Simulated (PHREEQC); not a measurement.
LiOH is added in steps, without added water, to 1 kg of water holding 1.6 mol KCl, 0.027 mol K2SO4 and 0.0002 mol H4SiO4, at 25 °C. CO2 from the air is kept out. The run lets Arcanite, Misenite, SiO2(a), Sylvite precipitate or redissolve, and no other solid.

Base run: PHREEQC, Pitzer model, pitzer.dat. Each further column changes one thing. The table gives pH.

```json
[
 {"LiOH added (mol)": "0", "base": "6.60", "temperature from 25 to 80 °C": "?", "KCl from 1.6 to 3.2 mol/kgw": "6.49", "KCl replaced by NaCl at the same molality": "6.49", "no solid may form": "6.60"},
 {"LiOH added (mol)": "0.0002125", "base": "9.74", "temperature from 25 to 80 °C": "8.54", "KCl from 1.6 to 3.2 mol/kgw": "9.75", "KCl replaced by NaCl at the same molality": "9.62", "no solid may form": "9.74"},
 {"LiOH added (mol)": "0.0003542", "base": "10.12", "temperature from 25 to 80 °C": "8.80", "KCl from 1.6 to 3.2 mol/kgw": "10.16", "KCl replaced by NaCl at the same molality": "9.99", "no solid may form": "10.12"},
 {"LiOH added (mol)": "0.0005667", "base": "10.44", "temperature from 25 to 80 °C": "?", "KCl from 1.6 to 3.2 mol/kgw": "10.49", "KCl replaced by NaCl at the same molality": "10.30", "no solid may form": "10.44"},
 {"LiOH added (mol)": "0.0007792", "base": "10.62", "temperature from 25 to 80 °C": "?", "KCl from 1.6 to 3.2 mol/kgw": "10.68", "KCl replaced by NaCl at the same molality": "10.49", "no solid may form": "10.62"},
 {"LiOH added (mol)": "0.0009208", "base": "10.71", "temperature from 25 to 80 °C": "9.28", "KCl from 1.6 to 3.2 mol/kgw": "10.77", "KCl replaced by NaCl at the same molality": "10.58", "no solid may form": "10.71"},
 {"LiOH added (mol)": "0.001133", "base": "10.82", "temperature from 25 to 80 °C": "9.39", "KCl from 1.6 to 3.2 mol/kgw": "10.88", "KCl replaced by NaCl at the same molality": "10.69", "no solid may form": "10.82"},
 {"LiOH added (mol)": "0.001346", "base": "10.91", "temperature from 25 to 80 °C": "9.47", "KCl from 1.6 to 3.2 mol/kgw": "10.97", "KCl replaced by NaCl at the same molality": "10.78", "no solid may form": "10.91"},
 {"LiOH added (mol)": "0.001488", "base": "10.96", "temperature from 25 to 80 °C": "9.52", "KCl from 1.6 to 3.2 mol/kgw": "11.02", "KCl replaced by NaCl at the same molality": "10.83", "no solid may form": "10.96"},
 {"LiOH added (mol)": "0.0017", "base": "11.03", "temperature from 25 to 80 °C": "?", "KCl from 1.6 to 3.2 mol/kgw": "11.09", "KCl replaced by NaCl at the same molality": "10.89", "no solid may form": "11.03"}
]
```

**Question.** Fill in the missing entries.

**Answer.** 
- 0, temperature from 25 to 80 °C: 6.28
- 0.0005667, temperature from 25 to 80 °C: 9.04
- 0.0007792, temperature from 25 to 80 °C: 9.20
- 0.0017, temperature from 25 to 80 °C: 9.58

In brines, pH and single-ion activities rest on the MacInnes convention. Away from 25 °C the constants follow the database's enthalpies or fits; those with neither stay at their 25 °C values. Solids allowed in the column 'KCl replaced by NaCl at the same molality': Arcanite, Glaserite, Halite, Mirabilite, Misenite, SiO2(a), Sylvite, Thenardite.
